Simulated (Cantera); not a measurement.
Equilibrium for silicon carbide growth: SiHCl3 + C3H8 + H2

Input: 1 mol SiHCl3, 0.019 mol C3H8, a varied amount of H2, held at 133 Pa.

Equilibrium computed with Cantera from the NASA thermochemical tables; the gas is ideal and each condensed phase is pure. Candidate condensed phases: C, C6H6, C7H8, C8H18, Si, SiC; 109 gas species. Mutual solubility and eutectic melting of coexisting phases are not modelled. The tables' values for SiCl3 are old estimates. Equilibrium is a limit: real reactors are often held back by kinetics, nucleation or transport.

Problem. Map the stable condensed phases over T = 1177, 1277, 1377, 1477, 1577, 1677, 1777, 1877, 1977, 2077, 2177 °C and n(H2) in mol = 40, 47, 56, 67, 79, 94, 110, 130, 160, 190.

Solution. 
```
T in °C \ n(H2) in mol
          40  47  56  67  79  94 110 130 160 190
   2177    A   A   A   A   A   A   A   A   A   A
   2077    A   A   A   A   A   A   A   A   A   A
   1977    A   A   A   A   A   A   A   A   A   A
   1877    A   A   A   A   A   A   A   A   A   A
   1777    B   B   B   B   A   A   A   A   A   A
   1677    B   B   B   B   B   B   B   B   B   B
   1577    C   C   C   C   C   C   C   C   B   B
   1477    C   C   C   C   C   C   C   C   C   C
   1377    C   C   C   C   C   C   C   C   C   C
   1277    C   C   C   C   C   C   C   C   C   C
   1177    C   C   C   C   C   C   C   C   C   C
```
A: gas only; B: SiC; C: Si + SiC.
